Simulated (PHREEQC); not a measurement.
PHREEQC input (ion-association model, wateq4f.dat):

```
SOLUTION 1
  temp 25
  units mol/kgw
  pH 7 charge
  Cl 0.340041
  Ni 0.17
  K 4.1e-05
  S(6) 0.046
END
```

Output (species under 1e-10 mol/kgw left out):

```
Initial solution 1.

-----------------------------Solution composition------------------------------

	Elements           Molality       Moles

	Cl                3.400e-01   3.400e-01
	K                 4.100e-05   4.100e-05
	Ni                1.700e-01   1.700e-01
	S(6)              4.600e-02   4.600e-02

----------------------------Description of solution----------------------------

                                       pH  =   1.256      Charge balance
                                       pe  =   4.000
                        Activity of water  =   0.990
                 Ionic strength (mol/kgw)  =   4.720e-01
                       Mass of water (kg)  =   1.000e+00
                 Total alkalinity (eq/kg)  =  -9.200e-02
                       Temperature (°C)  =  25.00
                  Electrical balance (eq)  =  -1.882e-09
 Percent error, 100*(Cat-|An|)/(Cat+|An|)  =  -0.00
                               Iterations  =   8
                                  Total H  = 1.111044e+02
                                  Total O  = 5.569022e+01

----------------------------Distribution of species----------------------------

                                               Log       Log       Log    mole V
   Species          Molality    Activity  Molality  Activity     Gamma  cm³/mol

   H+              7.243e-02   5.550e-02    -1.140    -1.256    -0.116      0.00
   H2O             5.551e+01   9.903e-01     1.744    -0.004     0.000     18.07
Cl            3.400e-01
   Cl-             2.961e-01   1.917e-01    -0.529    -0.717    -0.189     (0)
   NiCl+           2.298e-02   1.682e-02    -1.639    -1.774    -0.135     (0)
   NiCl2           1.050e-02   1.171e-02    -1.979    -1.931     0.047     (0)
K             4.100e-05
   K+              4.036e-05   2.614e-05    -4.394    -4.583    -0.189     (0)
   KSO4-           6.421e-07   4.463e-07    -6.192    -6.350    -0.158     (0)
Ni            1.700e-01
   Ni+2            1.217e-01   3.493e-02    -0.915    -1.457    -0.542     (0)
   NiCl+           2.298e-02   1.682e-02    -1.639    -1.774    -0.135     (0)
   NiSO4           1.485e-02   1.655e-02    -1.828    -1.781     0.047     (0)
   NiCl2           1.050e-02   1.171e-02    -1.979    -1.931     0.047     (0)
   Ni(SO4)2-2      7.525e-06   2.161e-06    -5.123    -5.665    -0.542     (0)
   NiOH+           1.175e-10   8.603e-11    -9.930   -10.065    -0.135     (0)
S(6)          4.600e-02
   HSO4-           1.957e-02   1.312e-02    -1.708    -1.882    -0.174     (0)
   NiSO4           1.485e-02   1.655e-02    -1.828    -1.781     0.047     (0)
   SO4-2           1.156e-02   2.430e-03    -1.937    -2.614    -0.677     (0)
   Ni(SO4)2-2      7.525e-06   2.161e-06    -5.123    -5.665    -0.542     (0)
   KSO4-           6.421e-07   4.463e-07    -6.192    -6.350    -0.158     (0)

------------------------------Saturation indices-------------------------------

  Phase               SI** log IAP   log K(298 K,   1 atm)

  Bunsenite       -11.40      1.05   12.45  NiO
  H2(g)           -10.51    -13.66   -3.15  H2
  H2O(g)           -1.51     -0.00    1.51  H2O
  Morenosite       -1.74     -4.10   -2.36  NiSO4:7H2O
  Ni(OH)2          -9.75      1.05   10.80  Ni(OH)2
  Ni4(OH)6SO4     -32.93     -0.93   32.00  Ni4(OH)6SO4
  O2(g)           -62.17    -65.07   -2.89  O2
  Retgersite       -2.06     -4.10   -2.04  NiSO4:6H2O

**For a gas, SI = log10(fugacity). Fugacity = pressure * phi / 1 atm.
  For ideal gases, phi = 1.
```

This is a speciation only: nothing precipitates in the calculation. Complexes and solids missing from the database can't appear. Rows of some solids may be left out of the saturation table. The pe isn't typed and stays at its default of 4, so the indices of metals, sulfur and redox gases mean little.
